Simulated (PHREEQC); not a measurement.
Consider water at 3.1 °C with 69 mmol/kgw Sr(NO3)2, 80 mmol/kgw Al2(SO4)3 and 25 mmol/kgw NaCl. Closed to the air; pH follows from the charge balance.

Equilibrium calculation in PHREEQC: ion-association model, phreeqc.dat.

Give the saturation index SI = log(IAP/K) of Al(OH)3(a) (Al(OH)3), Gibbsite (Al(OH)3), before anything precipitates. Which could form?

Al(OH)3(a) -2.96; Gibbsite -0.05. All of them are undersaturated. (pH 4.00.)

Away from 25 °C the constants follow the database's enthalpies or fits; those with neither stay at their 25 °C values.
